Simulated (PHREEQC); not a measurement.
Copper plating or etch bath (model solution)

Dissolve 0.05 mol Cu(NO3)2, 0.2 mol HCl and 0.12 mol Fe(NO3)3 per kg of water at 60 °C. Closed to the air; pH follows from the charge balance.

Model: ion-association model, phreeqc.dat, run in PHREEQC.

**Question.** Give the saturation index SI = log(IAP/K) of Hematite (Fe2O3), Goethite (FeOOH), before anything precipitates. Which could form?

**Answer.** Hematite +6.04; Goethite +1.94. Supersaturated: Hematite, Goethite. (pH 0.82.)

The ionic strength is past about 0.7 mol/kgw, beyond the range of this activity model, so the values are rough. Constants without temperature data keep their 25 °C values here.
